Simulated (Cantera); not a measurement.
**Stirred combustor or abatement burner**

A perfectly stirred reactor is fed with C2H4 : O2 : N2 = 1 : 4.69 : 17.6 (molar parts), equivalence ratio 0.64, at 0.300 bar; it is adiabatic with a 550 K inlet, and is followed from long to short residence time, starting on the burning branch (τ in s: 0.057, 0.022, 0.0089, 0.0035, 0.0014, 0.00056, 0.00022, 8.8e-05, 3.5e-05, 1.4e-05, 5.5e-06).

Computed with Cantera and GRI-Mech 3.0 (53 species, 325 reactions). GRI-Mech 3.0 was tuned for natural gas; its chemistry of ethylene as a main component is partial and can be far from experiment.

```csv
τ (s),T (K),x C2H4,x O2,x CH2O,x HCO,x H2
0.057,2004,4.23e-6,0.0730,4.91e-7,8.80e-8,0.00115
0.022,1958,7.66e-6,0.0738,9.84e-7,2.44e-7,0.00181
0.0089,1901,1.40e-5,0.0748,1.91e-6,6.24e-7,0.00263
0.0035,1831,2.80e-5,0.0761,3.90e-6,1.59e-6,0.00356
0.0014,1757,6.07e-5,0.0781,8.34e-6,3.89e-6,0.00442
0.00056,1679,0.000151,0.0818,2.00e-5,9.62e-6,0.00512
0.00022,1590,0.000511,0.0905,6.19e-5,2.59e-5,0.00602
8.8e-5,550,0.0429,0.201,<1e-12,<1e-12,<1e-12
3.5e-5,550,0.0429,0.201,<1e-12,<1e-12,<1e-12
1.4e-5,550,0.0429,0.201,<1e-12,<1e-12,<1e-12
5.5e-6,550,0.0429,0.201,<1e-12,<1e-12,<1e-12
```
x: mole fraction; the columns are a selection and need not sum to one.
